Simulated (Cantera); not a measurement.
Cantera with NASA thermochemical tables; ideal gases at 1 bar, condensed phases pure. Values are per mole of reaction as written; species without (g) are pure solids or liquids, kept so even where they would boil at 1 bar. ZrN: taken at fixed stoichiometry.

Question: Between 1550 and 1950 K, where is each reaction favourable under standard conditions?
- N₂(g) + 2 ZrO₂(g) ⇌ 4 O(g) + 2 ZrN

Answer: 
- N₂(g) + 2 ZrO₂(g) ⇌ 4 O(g) + 2 ZrN: ΔG° is 805 kJ at 1550 K and 780 kJ at 1950 K; it stays positive (K < 1). ΔH° is 915 kJ and ΔS° 69 J/K at 1950 K.
